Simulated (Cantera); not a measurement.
Cantera with NASA thermochemical tables; ideal gases at 1 bar, condensed phases pure. Values are per mole of reaction as written; species without (g) are pure solids or liquids, kept so even where they would boil at 1 bar.

CuO + C → CO(g) + Cu, with ΔH° = 45.5 kJ and ΔS° = 182.5 J/K at 300 K.

Problem. How far is the shortcut ΔG° ≈ ΔH°(300 K) − T·ΔS°(300 K) from the full temperature-dependent value at 498, 548, 598, 648, 698, 748, 798, 848, 898, 948, 998 K?

Solution. 
```json
[
 {"T (K)": "498", "shortcut (kJ)": "-45.3", "full (kJ)": "-45.3", "difference (kJ)": "-0.1", "difference in log10 K": "0.01"},
 {"T (K)": "548", "shortcut (kJ)": "-54.5", "full (kJ)": "-54.3", "difference (kJ)": "-0.2", "difference in log10 K": "0.02"},
 {"T (K)": "598", "shortcut (kJ)": "-63.6", "full (kJ)": "-63.3", "difference (kJ)": "-0.3", "difference in log10 K": "0.03"},
 {"T (K)": "648", "shortcut (kJ)": "-72.7", "full (kJ)": "-72.2", "difference (kJ)": "-0.5", "difference in log10 K": "0.04"},
 {"T (K)": "698", "shortcut (kJ)": "-81.8", "full (kJ)": "-81.1", "difference (kJ)": "-0.7", "difference in log10 K": "0.05"},
 {"T (K)": "748", "shortcut (kJ)": "-91.0", "full (kJ)": "-90.0", "difference (kJ)": "-1.0", "difference in log10 K": "0.07"},
 {"T (K)": "798", "shortcut (kJ)": "-100.1", "full (kJ)": "-98.8", "difference (kJ)": "-1.3", "difference in log10 K": "0.09"},
 {"T (K)": "848", "shortcut (kJ)": "-109.2", "full (kJ)": "-107.5", "difference (kJ)": "-1.7", "difference in log10 K": "0.10"},
 {"T (K)": "898", "shortcut (kJ)": "-118.3", "full (kJ)": "-116.2", "difference (kJ)": "-2.1", "difference in log10 K": "0.12"},
 {"T (K)": "948", "shortcut (kJ)": "-127.5", "full (kJ)": "-124.9", "difference (kJ)": "-2.5", "difference in log10 K": "0.14"},
 {"T (K)": "998", "shortcut (kJ)": "-136.6", "full (kJ)": "-133.6", "difference (kJ)": "-3.0", "difference in log10 K": "0.16"}
]
```
The shortcut ignores the heat-capacity change of the reaction.
